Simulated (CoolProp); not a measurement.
A single-stage vapour-compression cycle with the fluid: evaporating at 320.15 K (dew point), condensing at 358.15 K (bubble point), superheat 2 K, subcooling 0 K, compressor efficiency 0.6, no pressure losses. The same conditions are run with several fluids, on thermodynamics alone (safety and materials aside).

Values from CoolProp's reference Helmholtz-energy equation of state of each fluid (ethanol: Schroeder 2014; R1234yf: Lemmon 2022; n-perfluoropentane: Gao 2022; R114: Platzer 1990; sulfur dioxide: Gao 2016; propyne: Polt 1992). The equations of Platzer and Polt are older, rougher fits.

| fluid | cooling COP | pressure ratio | discharge temperature (K) | refrigerating effect (kJ/kg) | volumetric capacity (kJ/m³) |
|---|---|---|---|---|---|
| ethanol | 4.61 | 5.14 | 426.2 | 791 | 350 |
| R1234yf | 2.76 | 2.30 | 366.5 | 62.3 | 4280 |
| n-perfluoropentane | 3.23 | 2.91 | 358.2 | 43.7 | 954 |
| R114 | 3.82 | 2.52 | 360.1 | 79.6 | 2350 |
| sulfur dioxide | 4.26 | 2.61 | 424.9 | 277 | 5730 |
| propyne | 3.99 | 2.36 | 383.1 | 326 | 6110 |

The compression ends wet for: n-perfluoropentane.
